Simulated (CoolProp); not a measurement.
Vapour-liquid equilibrium of R134a (1) + CF3OCH3 (HFE-143m) (2) at 2.57 bar; x and y are mole fractions of (1).

The numbers come from the multi-fluid Helmholtz-energy mixture model, Tillner-Roth 1994 and Akasaka 2012; pair parameters Bell 2016 in CoolProp.

```tsv
x	bubble temperature (°C)	y at the bubble point	dew temperature at overall composition x (°C)	liquid density (mol/L)
0.05	-0.3	0.059	-0.2	11.75
0.125	-0.7	0.144	-0.6	11.83
0.2	-1.1	0.226	-1.0	11.90
0.275	-1.4	0.305	-1.3	11.99
0.35	-1.8	0.381	-1.6	12.07
0.425	-2.1	0.456	-1.9	12.15
0.5	-2.3	0.529	-2.2	12.23
0.575	-2.6	0.601	-2.5	12.31
0.65	-2.8	0.672	-2.7	12.40
0.725	-3.0	0.742	-2.9	12.48
0.8	-3.2	0.812	-3.1	12.57
0.875	-3.3	0.883	-3.3	12.66
0.95	-3.5	0.953	-3.5	12.74
```

No azeotrope shows between x = 0.05 and 0.95.

Pair parameters are fitted to limited data, so mixtures are less certain than the pure fluids.
